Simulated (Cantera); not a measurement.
Reactions in the system H-Hg-N-O

Source: NASA polynomial tables (part measured, part estimated), evaluated in Cantera. Values are per mole of reaction as written; species without (g) are pure solids or liquids, kept so even where they would boil at 1 bar.

3 HgO + 2 NH3(g) = 3 H2O(g) + 2 N(g) + 3 Hg(g)

| T (K) | ΔH° (kJ) | ΔS° (J/K) | ΔG° (kJ) | log10 K |
|---|---|---|---|---|
| 300 | 768.3 | 801.6 | 527.8 | -91.89 |
| 575 | 762.8 | 790.0 | 308.5 | -28.03 |
| 625 | 760.8 | 786.7 | 269.1 | -22.49 |
| 675 | 758.5 | 783.2 | 229.9 | -17.79 |
| 725 | 756.1 | 779.7 | 190.8 | -13.74 |
| 775 | 753.5 | 776.3 | 151.9 | -10.24 |
| 825 | 750.8 | 772.9 | 113.2 | -7.16 |
| 875 | 747.9 | 769.5 | 74.6 | -4.45 |
| 925 | 745.0 | 766.2 | 36.2 | -2.04 |
